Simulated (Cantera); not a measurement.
An adiabatic, constant-pressure homogeneous reactor starts with 5.49 % C2H4, 19.8 % O2, 74.7 % N2, at 1575 K and 101000 Pa.

Model: GRI-Mech 3.0 (53 species, 325 reactions), integrated in Cantera. GRI-Mech 3.0 was tuned for natural gas; its chemistry of ethylene as a main component is partial and can be far from experiment.

One state of this run: T (K) = 2775; x C2H4 = <1e-12; x O2 = 0.0417; x CO = 0.0422; x CH2CO = <1e-12; x CO2 = 0.0632; x O = 0.0100. x: mole fraction; the columns are a selection and need not sum to one.

Task: Which value of t (s) does it belong to?
A) 0.000143
B) 3.44e-5
C) 0.175
D) 2.00e-6

Result: C, 0.175
